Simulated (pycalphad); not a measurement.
An equivalent pycalphad script:

```python
from pycalphad import Database, equilibrium, calculate, variables as v
import numpy as np
db = Database('COST507.tdb')
comps = ['TI', 'MN', 'SI', 'FE', 'VA']
phases = ['ALPHA_TIMN', 'BCC_B2', 'BETA_TIMN', 'CBCC_A12', 'CUB_A13', 'DIAMOND_A4', 'FCC_A1', 'FE2SI', 'FE5SI3', 'FESI', 'FESI2_H', 'FESI2_L', 'FETI', 'HCP_A3', 'LAVES_C14', 'LIQUID', 'MN11SI19', 'MN3SI', 'MN3TI', 'MN4TI', 'MN5SI3', 'MN6SI', 'MN9SI2', 'MNSI', 'SI2TI', 'SI3TI5', 'SI4TI5', 'SITI', 'SITI3']
eq = equilibrium(db, comps, phases, {v.X('MN'): 0.0094, v.X('SI'): 0.0106, v.X('FE'): 0.0048, v.T: np.arange(2250, 499, -75), v.P: 101325, v.N: 1}, output=['HM', 'SM'])
```

Source of the numbers: pycalphad with the COST 507 light-alloy database (1999); pressure 1 atm. The database dates from 1999; later assessments differ in places, in temperatures and in the compounds included. Not assessed as a whole: an extrapolation from subsystems, which can miss ternary compounds. Phase fractions are per mole of atoms. Diffusion is slow at the low end, where real alloys seldom reach equilibrium.

Results at three of the temperatures:

```
T = 1950.00 K, P = 101325 Pa, N = 1 mol of atoms
G = -125214 J/mol, H = 68088 J/mol, S = 99.13 J/(mol K)  (SER reference)
chemical potentials (J/mol): Ti -121565, Mn -205341, Si -331652, Fe -253793
phase             fraction      x(Ti)      x(Mn)      x(Si)      x(Fe)
LIQUID              1.0000     0.9752     0.0094     0.0106     0.0048
```

```
T = 1725.00 K, P = 101325 Pa, N = 1 mol of atoms
G = -104484 J/mol, H = 45808 J/mol, S = 87.13 J/(mol K)  (SER reference)
chemical potentials (J/mol): Ti -101488, Mn -164959, Si -281453, Fe -203958
phase             fraction      x(Ti)      x(Mn)      x(Si)      x(Fe)
BCC_A2              1.0000     0.9752     0.0094     0.0106     0.0048
```

```
T = 1500.00 K, P = 101325 Pa, N = 1 mol of atoms
G = -85399 J/mol, H = 38312 J/mol, S = 82.47 J/(mol K)  (SER reference)
chemical potentials (J/mol): Ti -82506, Mn -139163, Si -262625, Fe -176499
phase             fraction      x(Ti)      x(Mn)      x(Si)      x(Fe)
BCC_A2              1.0000     0.9752     0.0094     0.0106     0.0048
```

Changes of the phase set, refined by bisection:

| T (K) | phases above | phases below |
|---|---|---|
| 1901.6 | liquid | bcc + liquid |
| 1765.2 | bcc + liquid | bcc |
| 1108.6 | bcc | bcc + hcp |
| 1106.7 | bcc + hcp | bcc + hcp + SITI3 |
| 779.5 | bcc + hcp + SITI3 | bcc + hcp + LAVES_C14 + SITI3 |
| 778.8 | bcc + hcp + LAVES_C14 + SITI3 | hcp + LAVES_C14 + SITI3 |

Database names, with the compositions (at.%) that they take in these runs: SITI3: Ti 75 Si 25; LAVES_C14: Mn 38-43 Ti 35-40 Fe 22. BCC_A2 is bcc.
